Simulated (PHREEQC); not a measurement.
Predominance of As at 40 °C: total As 5e-05 mol/kgw, C(4) 0.046, in an inert sodium salt; pH is set by adding NaOH or an inert acid, and the ionic strength runs from 0.15 to 0.63 mol/kgw over the map. No CO2 enters from the air. The second axis is pe, inside the stability field of water, with full redox equilibrium; C(-4) is shut off. Solids allowed: Arsenolite, As_native. Others were left out.  Each point names the form that holds most of the As.

Model: ion-association model, wateq4f.dat, run in PHREEQC.

Q: At pe = -8.5, how does the predominant form change with pH (grid from 9 to 13, step 1)?

A: As_native (solid) at pH 9 to 10; H2AsO3- at pH 11; AsO4-3 at pH 12 to 13.

Q: At pe = -2.5, how does the predominant form change with pH (grid from 3 to 13, step 1)?

A: As_native (solid) at pH 3 to 4; H3AsO3 (aq) at pH 5 to 8; HAsO4-2 at pH 9 to 10; AsO4-3 at pH 11 to 13.

Phases and species missing from the database can't appear, and slow reactions may keep a real system off this map. Constants without temperature data keep their 25 °C values here.
